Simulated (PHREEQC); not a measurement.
PHREEQC input (ion-association model, phreeqc.dat):

```
SOLUTION 1
  temp 94
  units mol/kgw
  pH 7 charge
  S(6) 0.193
  Zn 0.013
  B 0.0003
  Fe(2) 0.18
END
```

Output (species under 1e-12 mol/kgw left out):

```
Initial solution 1.

-----------------------------Solution composition------------------------------

	Elements           Molality       Moles

	B                 3.000e-04   3.000e-04
	Fe(2)             1.800e-01   1.800e-01
	S(6)              1.930e-01   1.930e-01
	Zn                1.300e-02   1.300e-02

----------------------------Description of solution----------------------------

                                       pH  =   5.210      Charge balance
                                       pe  =   4.000
    Specific Conductance (µS/cm,  94°C)  = 30075
                        Density (g/cm³)  =   0.99286
                               Volume (L)  =   1.03687
                        Activity of water  =   0.996
                 Ionic strength (mol/kgw)  =   2.870e-01
                       Mass of water (kg)  =   1.000e+00
                 Total alkalinity (eq/kg)  =   7.773e-16
                       Temperature (°C)  =  94.00
                  Electrical balance (eq)  =  -5.194e-15
 Percent error, 100*(Cat-|An|)/(Cat+|An|)  =  -0.00
                               Iterations  =  14
                                  Total H  = 1.110135e+02
                                  Total O  = 5.627922e+01

----------------------------Distribution of species----------------------------

                                               Log       Log       Log    mole V
   Species          Molality    Activity  Molality  Activity     Gamma  cm³/mol

   H+              8.128e-06   6.169e-06    -5.090    -5.210    -0.120      0.00
   OH-             1.161e-07   7.441e-08    -6.935    -7.128    -0.193     -4.21
   H2O             5.551e+01   9.955e-01     1.744    -0.002     0.000     18.72
B             3.000e-04
   H3BO3           2.999e-04   3.204e-04    -3.523    -3.494     0.029     42.15
   H2BO3-          1.188e-07   8.309e-08    -6.925    -7.080    -0.155     (0)
Fe(2)         1.800e-01
   FeSO4           1.134e-01   1.212e-01    -0.945    -0.917     0.029    -17.41
   Fe+2            6.646e-02   1.653e-02    -1.177    -1.782    -0.604    -18.61
   FeOH+           8.129e-05   5.553e-05    -4.090    -4.255    -0.165     (0)
   FeHSO4+         1.554e-05   1.087e-05    -4.808    -4.964    -0.155     (0)
   Fe(OH)2         9.338e-09   9.976e-09    -8.030    -8.001     0.029     (0)
S(6)          1.930e-01
   FeSO4           1.134e-01   1.212e-01    -0.945    -0.917     0.029    -17.41
   SO4-2           6.975e-02   1.480e-02    -1.156    -1.830    -0.673     17.33
   ZnSO4           5.724e-03   6.115e-03    -2.242    -2.214     0.029     16.15
   Zn(SO4)2-2      1.997e-03   4.778e-04    -2.700    -3.321    -0.621     17.42
   HSO4-           7.819e-05   5.469e-05    -4.107    -4.262    -0.155     41.83
   FeHSO4+         1.554e-05   1.087e-05    -4.808    -4.964    -0.155     (0)
Zn            1.300e-02
   ZnSO4           5.724e-03   6.115e-03    -2.242    -2.214     0.029     16.15
   Zn+2            5.258e-03   1.145e-03    -2.279    -2.941    -0.662    -27.57
   Zn(SO4)2-2      1.997e-03   4.778e-04    -2.700    -3.321    -0.621     17.42
   ZnOH+           2.032e-05   1.421e-05    -4.692    -4.847    -0.155     (0)
   Zn(OH)2         3.515e-10   3.755e-10    -9.454    -9.425     0.029     (0)

------------------------------Saturation indices-------------------------------

  Phase               SI** log IAP   log K(367 K,   1 atm)

  H2(g)           -18.70    -21.81   -3.11  H2
  H2O(g)           -0.10     -0.00    0.10  H2O
  Melanterite      -1.95     -3.63   -1.67  FeSO4:7H2O
  O2(g)           -27.56    -30.68   -3.11  O2
  Zn(OH)2(e)       -4.03      7.47   11.50  Zn(OH)2

**For a gas, SI = log10(fugacity). Fugacity = pressure * phi / 1 atm.
  For ideal gases, phi = 1.
```

Precipitation was switched off in this run. Complexes and solids missing from the database can't appear. Away from 25 °C the constants follow the database's enthalpies or fits; those with neither stay at their 25 °C values. Rows of some solids may be left out of the saturation table. The pe isn't typed and stays at its default of 4, so the indices of metals, sulfur and redox gases mean little. Solids whose constants lack an enthalpy keep their 25 °C log K in the table.
